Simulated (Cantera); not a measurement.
Adiabatic ignition

An adiabatic, constant-volume homogeneous reactor starts with 5.80 % C₂H₄, 7.25 % O₂, 87.0 % N₂, equivalence ratio 2.4, at 1225 K and 1.00 bar.

Cantera simulation using GRI-Mech 3.0 (53 species, 325 reactions); the numbers are that mechanism's predictions, not measurements. GRI-Mech 3.0 was tuned for natural gas; its chemistry of ethylene as a main component is partial and can be far from experiment.

| t (s) | T (K) | P (bar) | x C₂H₄ | x O₂ | x H₂ | x CH₂CO | x H₂O |
|---|---|---|---|---|---|---|---|
| 4.00e-6 | 1225 | 1.00 | 0.0580 | 0.0725 | 6.09e-9 | 1.51e-12 | <1e-12 |
| 9.59e-6 | 1225 | 1.00 | 0.0580 | 0.0725 | 1.46e-8 | 8.75e-12 | 2.72e-12 |
| 2.30e-5 | 1225 | 1.00 | 0.0580 | 0.0725 | 3.51e-8 | 5.24e-11 | 1.85e-11 |
| 5.52e-5 | 1225 | 1.00 | 0.0580 | 0.0725 | 8.44e-8 | 4.02e-10 | 1.49e-10 |
| 0.000132 | 1225 | 1.000 | 0.0580 | 0.0725 | 2.08e-7 | 8.06e-9 | 3.03e-9 |
| 0.000317 | 1225 | 1.00 | 0.0580 | 0.0724 | 4.63e-6 | 5.32e-6 | 2.14e-6 |
| 0.000761 | 2035 | 1.78 | 1.83e-5 | 2.10e-5 | 0.0498 | 1.83e-5 | 0.0430 |
| 0.00183 | 2035 | 1.79 | 1.33e-5 | 1.85e-8 | 0.0548 | 1.35e-5 | 0.0392 |
| 0.00438 | 2033 | 1.79 | 1.04e-5 | 1.39e-8 | 0.0601 | 9.69e-6 | 0.0357 |
| 0.0105 | 2029 | 1.80 | 6.85e-6 | 9.58e-9 | 0.0675 | 5.43e-6 | 0.0310 |
| 0.0252 | 2024 | 1.81 | 3.12e-6 | 6.14e-9 | 0.0758 | 2.09e-6 | 0.0258 |
| 0.0604 | 2020 | 1.81 | 6.15e-7 | 4.25e-9 | 0.0820 | 4.15e-7 | 0.0221 |
| 0.145 | 2018 | 1.81 | 9.96e-9 | 3.72e-9 | 0.0840 | 1.06e-8 | 0.0210 |
| 0.348 | 2018 | 1.82 | <1e-12 | 3.79e-9 | 0.0841 | 1.11e-12 | 0.0209 |
| 0.834 | 2019 | 1.82 | <1e-12 | 3.81e-9 | 0.0841 | <1e-12 | 0.0209 |
| 2.00 | 2019 | 1.82 | <1e-12 | 3.81e-9 | 0.0841 | <1e-12 | 0.0209 |
x: mole fraction; the columns are a selection and need not sum to one.

- time of steepest temperature rise = 0.425 ms
- temperature at 2.00 s = 2019 K
- equilibrium temperature = 2019 K
- x(C₂H₄) at 2.00 s = <1e-12 (gas-phase equilibrium <1e-12)
- x(O₂) at 2.00 s = 3.81e-9 (gas-phase equilibrium 3.81e-9)
- x(H₂) at 2.00 s = 0.0841 (gas-phase equilibrium 0.0841)
